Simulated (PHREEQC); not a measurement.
# Reverse-osmosis permeate: an equilibrium model

A made-up water analysis in mg/kgw, 25 °C, pH 6.4, pe 0.1: Na 1.01; K 0.00522; Ca 0.717; Mg 0.351; Cl 1.37; S(6) as SO4 0.126; Alkalinity as HCO3 4.09; F 0.0288; Mn(2) 0.13; Sr 0.00778; Si as SiO2 0.0579; Fe(2) 0.00447; Ba 0.227.

Na is adjusted to close the charge balance.
Valence states are taken as typed.

All values are PHREEQC results (ion-association model, wateq4f.dat), not measurements.

Each row changes one thing in this solution. No solid was allowed to form.

```csv
case,HCO3- (mol/kgw),CO2 (mol/kgw),CaHCO3+ (mol/kgw),MnHCO3+ (mol/kgw),MgHCO3+ (mol/kgw),CO3-2 (mol/kgw),SI of Barite (BaSO4),SI of Quartz (SiO2)
as made,6.73e-5,5.94e-5,1.45e-8,1.33e-8,1.08e-8,8.27e-9,-1.75,-2.04
F from 0.0288 to 0.0576 mg/kgw,6.73e-5,5.94e-5,1.45e-8,1.33e-8,1.07e-8,8.27e-9,-1.75,-2.04
pH from 6.4 to 6.9 at the same alkalinity,6.70e-5,1.87e-5,1.44e-8,1.32e-8,1.07e-8,(withheld),-1.75,-2.04
pH from 6.4 to 7.4 at the same alkalinity,6.66e-5,5.88e-6,1.43e-8,1.31e-8,1.06e-8,8.18e-8,-1.75,-2.04
all concentrations times 3 at the same typed pH,(withheld),0.000176,1.25e-7,1.14e-7,9.23e-8,(withheld),-0.83,-1.56
```

Q: Complete the blanks.

A: 
- pH from 6.4 to 6.9 at the same alkalinity, CO3-2 (mol/kgw): 2.60e-8
- all concentrations times 3 at the same typed pH, HCO3- (mol/kgw): 0.000201
- all concentrations times 3 at the same typed pH, CO3-2 (mol/kgw): 2.55e-8

SiF6-2 is the database's only silicon fluoride. Fluoro complexes past AlF4- and FeF3 are missing from the database.
